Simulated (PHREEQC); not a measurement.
PHREEQC input (ion-association model, wateq4f.dat):

```
SOLUTION_SPECIES
  PO4-3 + 3H+ = H3PO4  # constants of phreeqc.dat
    -log_k 21.721
    -delta_h -10.1 kJ
SOLUTION 1
  temp 20
  units mol/kgw
  pH 7 charge
  Cl 0.022
  N(-3) 0.022
  P 0.1
  K 0.2
END
```

Output (species under 1e-10 mol/kgw left out):

```
Initial solution 1.

-----------------------------Solution composition------------------------------

	Elements           Molality       Moles

	Cl                2.200e-02   2.200e-02
	K                 2.000e-01   2.000e-01
	N(-3)             2.200e-02   2.200e-02
	P                 1.000e-01   1.000e-01

----------------------------Description of solution----------------------------

                                       pH  =   8.471      Charge balance
                                       pe  =   4.000
                        Activity of water  =   0.994
                 Ionic strength (mol/kgw)  =   3.021e-01
                       Mass of water (kg)  =   1.000e+00
                 Total alkalinity (eq/kg)  =   1.000e-01
                       Temperature (°C)  =  20.00
                  Electrical balance (eq)  =  -1.504e-13
 Percent error, 100*(Cat-|An|)/(Cat+|An|)  =  -0.00
                               Iterations  =   8
                                  Total H  = 1.112004e+02
                                  Total O  = 5.590622e+01

----------------------------Distribution of species----------------------------

                                               Log       Log       Log    mole V
   Species          Molality    Activity  Molality  Activity     Gamma  cm³/mol

   OH-             2.955e-06   1.996e-06    -5.529    -5.700    -0.170     (0)
   H+              4.318e-09   3.383e-09    -8.365    -8.471    -0.106      0.00
   H2O             5.551e+01   9.943e-01     1.744    -0.002     0.000     18.05
Cl            2.200e-02
   Cl-             2.200e-02   1.501e-02    -1.658    -1.824    -0.166     (0)
K             2.000e-01
   K+              1.918e-01   1.309e-01    -0.717    -0.883    -0.166     (0)
   KHPO4-          8.248e-03   5.962e-03    -2.084    -2.225    -0.141     (0)
N(-3)         2.200e-02
   NH4+            2.025e-02   1.489e-02    -1.694    -1.827    -0.134     (0)
   NH3             1.751e-03   1.751e-03    -2.757    -2.757     0.000     (0)
P             1.000e-01
   HPO4-2          8.988e-02   2.337e-02    -1.046    -1.631    -0.585     (0)
   KHPO4-          8.248e-03   5.962e-03    -2.084    -2.225    -0.141     (0)
   H2PO4-          1.812e-03   1.310e-03    -2.742    -2.883    -0.141     (0)
   PO4-3           5.829e-05   2.814e-06    -4.234    -5.551    -1.316     (0)
   H3PO4           5.728e-10   6.141e-10    -9.242    -9.212     0.030     (0)

------------------------------Saturation indices-------------------------------

  Phase               SI** log IAP   log K(293 K,   1 atm)

  H2(g)           -24.94    -28.07   -3.13  H2
  H2O(g)           -1.64     -0.00    1.64  H2O
  NH3(g)           -4.63     -2.76    1.87  NH3
  O2(g)           -35.03    -37.89   -2.85  O2

**For a gas, SI = log10(fugacity). Fugacity = pressure * phi / 1 atm.
  For ideal gases, phi = 1.
```

This is a speciation only: nothing precipitates in the calculation. H3PO4, which wateq4f.dat lacks, is added to it with the constant of phreeqc.dat. Rows of some solids may be left out of the saturation table. The pe isn't typed and stays at its default of 4, so the indices of metals, sulfur and redox gases mean little.
